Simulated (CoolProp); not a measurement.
500 sccm (0 °C, 1 atm) of nitrogen bubbles through liquid acetone at 304.2 K and leaves saturated at a total pressure of 0.15 MPa (ideal gas phase). Each further row changes one setting.

Values from CoolProp's reference Helmholtz-energy equation of state, Lemmon 2006. It is a short technical equation, of lower accuracy than the large ones.

| case | vapour pressure (kPa) | mole fraction of vapour | delivery (mg/min) | delivery (sccm) | change of delivery for a bath 1 K warmer (%) |
|---|---|---|---|---|---|
| as stated | 39.6 | 0.264 | 465 | 180 | 5.8 |
| bath temperature 309.2 K | 48.5 | 0.323 | 619 | 239 | 6.1 |
| total pressure 0.3 MPa | 39.6 | 0.132 | 197 | 76.1 | 4.8 |
